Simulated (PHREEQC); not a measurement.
PHREEQC input (ion-association model, phreeqc.dat):

```
SOLUTION 1
  temp 25
  units mmol/kgw
  pH 7 charge
END
USE solution 1
INCREMENTAL_REACTIONS true
KINETICS 1
  Quartz
    -formula SiO2
    -m0 0.58
    -parms 30 1
  -steps 40000 23400 36600 59000 93000 148000 234000 366000 590000 930000 1.48e+06 2.34e+06 3.66e+06 5.9e+06 9.3e+06 1.48e+07
  -cvode true
EQUILIBRIUM_PHASES 1
  O2(g) -0.68 10
SELECTED_OUTPUT 1
  -reset false
  -pH true
  -pe true
  -ionic_strength true
  -water true
  -kinetic_reactants Quartz
  -totals Si
  -molalities H+ H4SiO4 OH- O2 H3SiO4- H2SiO4-2
  -saturation_indices Quartz
PRINT
  -reset false
END
```

Selected output (columns that matter, 16 of 16 rows; time (s) added in front):

```
time (s)	pH	mu	Si	m_H+	m_H4SiO4	m_OH-	si_Quartz	k_Quartz	dk_Quartz
40000	6.9973	1.0065e-07	1.4141e-08	1.0065e-07	1.412e-08	1.0063e-07	-3.8698	0.58	-1.4141e-08
63400	6.9973	1.0066e-07	2.2413e-08	1.0066e-07	2.238e-08	1.0063e-07	-3.6697	0.58	-8.2718e-09
100000	6.9973	1.0067e-07	3.5349e-08	1.0067e-07	3.5297e-08	1.0062e-07	-3.4719	0.58	-1.2936e-08
159000	6.9972	1.0068e-07	5.6198e-08	1.0068e-07	5.6115e-08	1.006e-07	-3.2705	0.58	-2.0849e-08
252000	6.9971	1.0071e-07	8.905e-08	1.0071e-07	8.892e-08	1.0058e-07	-3.0706	0.58	-3.2852e-08
400000	6.9969	1.0075e-07	1.413e-07	1.0075e-07	1.411e-07	1.0054e-07	-2.8701	0.58	-5.2253e-08
634000	6.9967	1.0081e-07	2.2385e-07	1.0081e-07	2.2352e-07	1.0048e-07	-2.6703	0.58	-8.2545e-08
1e+06	6.9963	1.009e-07	3.528e-07	1.009e-07	3.5229e-07	1.0039e-07	-2.4727	0.58	-1.2895e-07
1.59e+06	6.9956	1.0105e-07	5.6032e-07	1.0105e-07	5.595e-07	1.0024e-07	-2.2718	0.58	-2.0752e-07
2.52e+06	6.9946	1.0129e-07	8.8658e-07	1.0129e-07	8.8529e-07	1e-07	-2.0725	0.58	-3.2626e-07
4e+06	6.993	1.0167e-07	1.4037e-06	1.0167e-07	1.4017e-06	9.9631e-08	-1.8729	0.58	-5.1714e-07
6.34e+06	6.9905	1.0225e-07	2.2161e-06	1.0225e-07	2.2129e-06	9.906e-08	-1.6746	0.58	-8.1242e-07
1e+07	6.9867	1.0316e-07	3.4742e-06	1.0316e-07	3.4692e-06	9.8193e-08	-1.4794	0.58	-1.258e-06
1.59e+07	6.9807	1.0457e-07	5.4698e-06	1.0457e-07	5.4621e-06	9.6864e-08	-1.2822	0.57999	-1.9956e-06
2.52e+07	6.972	1.0671e-07	8.5362e-06	1.0671e-07	8.5244e-06	9.4923e-08	-1.0889	0.57999	-3.0664e-06
4e+07	6.9592	1.099e-07	1.3222e-05	1.099e-07	1.3205e-05	9.217e-08	-0.8989	0.57999	-4.6862e-06
```
